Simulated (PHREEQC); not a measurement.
PHREEQC input (ion-association model, phreeqc.dat):

```
SOLUTION 1
  temp 90
  units mol/kgw
  pH 7 charge
  S(6) 0.024
  Cu(2) 0.024
END
```

Output:

```
Initial solution 1.

-----------------------------Solution composition------------------------------

	Elements           Molality       Moles

	Cu(2)             2.400e-02   2.400e-02
	S(6)              2.400e-02   2.400e-02

----------------------------Description of solution----------------------------

                                       pH  =   4.167      Charge balance
                                       pe  =   4.000
    Specific Conductance (µS/cm,  90°C)  = 7833
                        Density (g/cm³)  =   0.96901
                               Volume (L)  =   1.03595
                        Activity of water  =   0.999
                 Ionic strength (mol/kgw)  =   5.666e-02
                       Mass of water (kg)  =   1.000e+00
                 Total alkalinity (eq/kg)  =  -4.568e-13
                       Temperature (°C)  =  90.00
                  Electrical balance (eq)  =   4.414e-11
 Percent error, 100*(Cat-|An|)/(Cat+|An|)  =   0.00
                               Iterations  =   9
                                  Total H  = 1.110131e+02
                                  Total O  = 5.560256e+01

----------------------------Distribution of species----------------------------

                                               Log       Log       Log    mole V
   Species          Molality    Activity  Molality  Activity     Gamma  cm³/mol

   H+              8.190e-05   6.803e-05    -4.087    -4.167    -0.081      0.00
   OH-             7.426e-09   5.784e-09    -8.129    -8.238    -0.109     -4.78
   H2O             5.551e+01   9.993e-01     1.744    -0.000     0.000     18.66
Cu(2)         2.400e-02
   Cu+2            1.400e-02   5.903e-03    -1.854    -2.229    -0.375    -27.96
   CuSO4           9.664e-03   9.791e-03    -2.015    -2.009     0.006     17.28
   Cu2(OH)2+2      1.692e-04   6.581e-05    -3.771    -4.182    -0.410     (0)
   CuOH+           1.105e-06   8.671e-07    -5.957    -6.062    -0.105     (0)
   Cu(OH)2         2.627e-08   2.661e-08    -7.581    -7.575     0.006     (0)
   Cu(OH)3-        2.983e-17   2.356e-17   -16.525   -16.628    -0.103     (0)
   Cu(OH)4-2       1.776e-25   6.905e-26   -24.751   -25.161    -0.410     (0)
H(0)          3.802e-20
   H2              1.901e-20   1.926e-20   -19.721   -19.715     0.006     28.57
O(0)          3.698e-36
   O2              1.849e-36   1.873e-36   -35.733   -35.727     0.006     33.54
S(6)          2.400e-02
   SO4-2           1.408e-02   5.620e-03    -1.851    -2.250    -0.399     15.48
   CuSO4           9.664e-03   9.791e-03    -2.015    -2.009     0.006     17.28
   HSO4-           2.578e-04   2.035e-04    -3.589    -3.691    -0.103     41.41

------------------------------Saturation indices-------------------------------

  Phase               SI** log IAP   log K(363 K,   1 atm)

  H2(g)           -16.60    -19.72   -3.12  H2
  H2O(g)           -0.16     -0.00    0.16  H2O
  O2(g)           -32.61    -35.73   -3.11  O2

**For a gas, SI = log10(fugacity). Fugacity = pressure * phi / 1 atm.
  For ideal gases, phi = 1.
```

Precipitation was switched off in this run. Away from 25 °C the constants follow the database's enthalpies or fits; those with neither stay at their 25 °C values. Rows of some solids may be left out of the saturation table. The pe isn't typed and stays at its default of 4, so the indices of metals, sulfur and redox gases mean little. Solids whose constants lack an enthalpy keep their 25 °C log K in the table.
